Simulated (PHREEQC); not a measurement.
A solution holds 0.078 mol/kgw NaH2PO4, 0.0028 mol/kgw NaF and 0.0044 mol/kgw NaCl, at 25 °C. It is in equilibrium with CO2 at log p = -3.4 (atm). Otherwise closed; pH follows from the charge balance.

The numbers come from PHREEQC with the ion-association model, wateq4f.dat.

Precipitation was switched off in this run.

Predict the pH, ionic strength.

pH 4.55; ionic strength 0.0855 mol/kgw.

In which forms is C present?

CO2 98 %, HCO3- 2.0 % of the C.

H3PO4, which wateq4f.dat lacks, is added to it with the constant of phreeqc.dat.
